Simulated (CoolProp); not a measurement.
R1123 at 298.15 K and 0.176 MPa is compressed adiabatically to 0.808 MPa with isentropic efficiency 0.7. Each further row changes one setting.

The numbers come from the reference Helmholtz-energy equation of state, Akasaka 2020 in CoolProp.

| case | work (kJ/kg) | final temperature (K) | final density (kg/m³) |
|---|---|---|---|
| as stated | 69.9 | 379.0 | 21.9 |
| efficiency 1 | 48.9 | 357.8 | 23.4 |
| efficiency 0.65 | 75.3 | 384.4 | 21.6 |
